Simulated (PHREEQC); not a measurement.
PHREEQC input (ion-association model, wateq4f.dat):

```
SOLUTION 1
  temp 20
  units mol/kgw
  pH 7 charge
  S(6) 0.072063
  Cu(2) 0.013
  Mg 6.3e-05
  C(4) 1 CO2(g) 0
END
```

Output (species under 1e-08 mol/kgw left out):

```
Initial solution 1.

-----------------------------Solution composition------------------------------

	Elements           Molality       Moles

	C(4)              3.815e-02   3.815e-02  Equilibrium with CO2(g)
	Cu(2)             1.300e-02   1.300e-02
	Mg                6.300e-05   6.300e-05
	S(6)              7.206e-02   7.206e-02

----------------------------Description of solution----------------------------

                                       pH  =   1.237      Charge balance
                                       pe  =   4.000
                        Activity of water  =   0.997
                 Ionic strength (mol/kgw)  =   1.163e-01
                       Mass of water (kg)  =   1.000e+00
                 Total alkalinity (eq/kg)  =  -1.180e-01
                       Total CO2 (mol/kg)  =   3.815e-02
                       Temperature (°C)  =  20.00
                  Electrical balance (eq)  =  -3.123e-16
 Percent error, 100*(Cat-|An|)/(Cat+|An|)  =  -0.00
                               Iterations  =  11
                                  Total H  = 1.111304e+02
                                  Total O  = 5.587077e+01

----------------------------Distribution of species----------------------------

                                               Log       Log       Log    mole V
   Species          Molality    Activity  Molality  Activity     Gamma  cm³/mol

   H+              7.061e-02   5.793e-02    -1.151    -1.237    -0.086      0.00
   H2O             5.551e+01   9.968e-01     1.744    -0.001     0.000     18.05
C(4)          3.815e-02
   CO2             3.815e-02   3.919e-02    -1.418    -1.407     0.012     (0)
   CuHCO3+         5.934e-07   4.596e-07    -6.227    -6.338    -0.111     (0)
   HCO3-           3.585e-07   2.799e-07    -6.445    -6.553    -0.108     (0)
Cu(2)         1.300e-02
   Cu+2            8.480e-03   3.276e-03    -2.072    -2.485    -0.413     (0)
   CuSO4           4.520e-03   4.643e-03    -2.345    -2.333     0.012     (0)
   CuHCO3+         5.934e-07   4.596e-07    -6.227    -6.338    -0.111     (0)
Mg            6.300e-05
   Mg+2            4.019e-05   1.585e-05    -4.396    -4.800    -0.404     (0)
   MgSO4           2.281e-05   2.343e-05    -4.642    -4.630     0.012     (0)
S(6)          7.206e-02
   HSO4-           4.739e-02   3.638e-02    -1.324    -1.439    -0.115     (0)
   SO4-2           2.013e-02   7.188e-03    -1.696    -2.143    -0.447     (0)
   CuSO4           4.520e-03   4.643e-03    -2.345    -2.333     0.012     (0)
   MgSO4           2.281e-05   2.343e-05    -4.642    -4.630     0.012     (0)

------------------------------Saturation indices-------------------------------

  Phase               SI** log IAP   log K(293 K,   1 atm)

  Antlerite       -12.94     -4.65    8.29  Cu3(OH)4SO4
  Azurite         -19.75    -15.61    4.14  Cu3(OH)2(CO3)2
  Brochantite     -20.01     -4.67   15.34  Cu4(OH)6SO4
  Brucite         -19.51     -2.33   17.18  Mg(OH)2
  Chalcanthite     -1.98     -4.63   -2.66  CuSO4:5H2O
  CO2(g)            0.00     -1.41   -1.41  CO2
  Cu(OH)2          -8.84     -0.01    8.83  Cu(OH)2
  CuCO3            -8.55    -18.18   -9.63  CuCO3
  CuOCuSO4        -16.61     -4.64   11.97  CuO:CuSO4
  CuSO4            -7.86     -4.63    3.24  CuSO4
  Epsomite         -4.78     -6.95   -2.18  MgSO4:7H2O
  H2(g)           -10.47    -13.60   -3.13  H2
  H2O(g)           -1.64     -0.00    1.64  H2O
  Langite         -21.95     -4.67   17.29  Cu4(OH)6SO4:H2O
  Magnesite       -12.54    -20.49   -7.95  MgCO3
  Malachite       -13.21     -7.81    5.40  Cu2(OH)2CO3
  O2(g)           -63.97    -66.82   -2.85  O2
  Tenorite         -7.82     -0.01    7.81  CuO

**For a gas, SI = log10(fugacity). Fugacity = pressure * phi / 1 atm.
  For ideal gases, phi = 1.
```

No solid was allowed to form. Rows of some solids may be left out of the saturation table. The pe isn't typed and stays at its default of 4, so the indices of metals, sulfur and redox gases mean little.
